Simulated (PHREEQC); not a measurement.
PHREEQC input (ion-association model, wateq4f.dat):

```
SOLUTION 1
  temp 25
  units mmol/kgw
  pH 7 charge
  Cs 5.4
  C(4) 1.56
  Na 1.82
END
```

Output (species under 1e-10 mol/kgw left out):

```
Initial solution 1.

-----------------------------Solution composition------------------------------

	Elements           Molality       Moles

	C(4)              1.560e-03   1.560e-03
	Cs                5.400e-03   5.400e-03
	Na                1.820e-03   1.820e-03

----------------------------Description of solution----------------------------

                                       pH  =  11.576      Charge balance
                                       pe  =   4.000
                        Activity of water  =   1.000
                 Ionic strength (mol/kgw)  =   8.651e-03
                       Mass of water (kg)  =   1.000e+00
                 Total alkalinity (eq/kg)  =   7.220e-03
                       Total CO2 (mol/kg)  =   1.560e-03
                       Temperature (°C)  =  25.00
                  Electrical balance (eq)  =  -2.128e-12
 Percent error, 100*(Cat-|An|)/(Cat+|An|)  =  -0.00
                               Iterations  =   8
                                  Total H  = 1.110167e+02
                                  Total O  = 5.551506e+01

----------------------------Distribution of species----------------------------

                                               Log       Log       Log    mole V
   Species          Molality    Activity  Molality  Activity     Gamma  cm³/mol

   OH-             4.163e-03   3.771e-03    -2.381    -2.423    -0.043     (0)
   H2O             5.551e+01   9.998e-01     1.744    -0.000     0.000     18.07
C(4)          1.560e-03
   CO3-2           1.464e-03   1.006e-03    -2.834    -2.997    -0.163     (0)
   HCO3-           6.253e-05   5.694e-05    -4.204    -4.245    -0.041     (0)
   NaCO3-          3.340e-05   3.041e-05    -4.476    -4.517    -0.041     (0)
   NaHCO3          5.187e-08   5.197e-08    -7.285    -7.284     0.001     (0)
   CO2             3.391e-10   3.398e-10    -9.470    -9.469     0.001     (0)
Cs            5.400e-03
   Cs+             5.400e-03   4.901e-03    -2.268    -2.310    -0.042     (0)
Na            1.820e-03
   Na+             1.787e-03   1.623e-03    -2.748    -2.790    -0.042     (0)
   NaCO3-          3.340e-05   3.041e-05    -4.476    -4.517    -0.041     (0)
   NaHCO3          5.187e-08   5.197e-08    -7.285    -7.284     0.001     (0)

------------------------------Saturation indices-------------------------------

  Phase               SI** log IAP   log K(298 K,   1 atm)

  CO2(g)           -8.00     -9.47   -1.47  CO2
  H2(g)           -31.15    -34.30   -3.15  H2
  H2O(g)           -1.51     -0.00    1.51  H2O
  Nahcolite        -6.49     -7.03   -0.55  NaHCO3
  Natron           -7.27     -8.58   -1.31  Na2CO3:10H2O
  O2(g)           -20.88    -23.78   -2.89  O2
  Thermonatrite    -8.70     -8.58    0.12  Na2CO3:H2O
  Trona           -14.82    -15.61   -0.80  NaHCO3:Na2CO3:2H2O

**For a gas, SI = log10(fugacity). Fugacity = pressure * phi / 1 atm.
  For ideal gases, phi = 1.
```

Precipitation was switched off in this run. Rows of some solids may be left out of the saturation table. The pe isn't typed and stays at its default of 4, so the indices of metals, sulfur and redox gases mean little.
